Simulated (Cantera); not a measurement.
A Cantera script and what it prints.

```python
import numpy as np
import cantera as ct

gas_names = """
    Hg H2O2 H
""".split()
cond_names = """
    HgO(s)
""".split()


def load(file, names, dense=False):
    # The tables refer to 1 bar. Condensed volumes are neglected.
    table = {s.name: s for s in ct.Species.list_from_file(file)}
    out = []
    for n in names:
        d = dict(table[n].input_data)
        d["thermo"] = dict(d["thermo"], **{"reference-pressure": 1e5})
        if dense:
            d["equation-of-state"] = {"model": "constant-volume", "density": "1e6 g/cm^3"}
        out.append(ct.Species.from_dict(d))
    return out


species = {s.name: s for s in load("nasa_gas.yaml", gas_names) + load("nasa_condensed.yaml", cond_names)}
# Each term lists the table entries of one substance; the one whose range holds T is used.
reactions = {
    '2 Hg(g) + H2O2(g) = 2 HgO + 2 H(g)':
        [(-2, ['Hg']), (-1, ['H2O2']), (2, ['HgO(s)']), (2, ['H'])],
}


def pick(names, T):
    return next(species[n] for n in names if species[n].thermo.min_temp <= T <= species[n].thermo.max_temp)


results = []
for label, terms in reactions.items():
    print(label)
    print("     T/K   dH/kJ  dS/(J/K)   dG/kJ   log10 K")
    for T in [373, 473, 573, 673, 773, 873, 973]:
        used = [(nu, pick(names, T)) for nu, names in terms]
        dH = sum(nu * s.thermo.h(T) for nu, s in used) / 1e6
        dS = sum(nu * s.thermo.s(T) for nu, s in used) / 1e3
        dG = dH - T * dS / 1e3
        logK = -dG * 1e6 / (ct.gas_constant * T * np.log(10))
        results.append((label, T, dH, dS, dG, logK, [s.name for _, s in used]))
        print(f"{T:8g} {dH:8.1f} {dS:8.1f} {dG:8.1f} {logK:8.2f}")
```

Result:

```
2 Hg(g) + H2O2(g) = 2 HgO + 2 H(g)
     T/K   dH/kJ  dS/(J/K)   dG/kJ   log10 K
     373    271.5   -203.8    347.6   -48.67
     473    276.6   -191.8    367.3   -40.56
     573    282.0   -181.5    386.0   -35.18
     673    287.5   -172.6    403.7   -31.33
     773    293.1   -164.9    420.5   -28.42
     873    298.8   -158.0    436.7   -26.13
     973    304.4   -151.8    452.2   -24.27
```

Cantera with NASA thermochemical tables; ideal gases at 1 bar, condensed phases pure. Condensed species are held in their standard states even where they would react or evaporate.
